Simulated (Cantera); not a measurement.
Cantera with NASA thermochemical tables; ideal gases at 1 bar, condensed phases pure. Values are per mole of reaction as written; species without (g) are pure solids or liquids, kept so even where they would boil at 1 bar.

2 NF3(g) + SrO → N2O(g) + 3 F2(g) + Sr

```csv
T (K),ΔH° (kJ),ΔS° (J/K),ΔG° (kJ),log10 K
1823,924.0,293.6,388.8,-11.14
1873,___,___,___,___
1923,922.1,292.6,359.5,-9.76
1973,___,___,___,___
2023,920.1,291.6,330.3,-8.53
```

Problem. What belongs in the gaps?

Solution. 
- 1873, ΔH° (kJ): 923.1
- 1873, ΔS° (J/K): 293.1
- 1873, ΔG° (kJ): 374.1
- 1873, log10 K: -10.43
- 1973, ΔH° (kJ): 921.1
- 1973, ΔS° (J/K): 292.1
- 1973, ΔG° (kJ): 344.8
- 1973, log10 K: -9.13
